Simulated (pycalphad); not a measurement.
Computed with pycalphad from the COST 507 light-alloy database (1999), at 1 atm. The database dates from 1999; later assessments differ in places, in temperatures and in the compounds included. Phase fractions are per mole of atoms.

Problem. Give the equilibrium state of Al-1.02N (at.%) at 1010 K.

Solution. 
```
T = 1010.00 K, P = 101325 Pa, N = 1 mol of atoms
G = -46188 J/mol, H = 27709 J/mol, S = 73.17 J/(mol K)  (SER reference)
chemical potentials (J/mol): Al -43415, N -315273
phase             fraction      x(Al)       x(N)
LIQUID              0.9802     0.9997   0.000305
ALN                 0.0198     0.5000     0.5000
```

Problem. Give the equilibrium state of Al-1.02N (at.%) at 810 K.

Solution. FCC_A1, fraction 0.980, with <0.01 N at.%; ALN, fraction 0.020, with 50.0 N at.%.

Database names, with the compositions (at.%) that they take in these runs: ALN: Al 50 N 50. FCC_A1 is fcc.
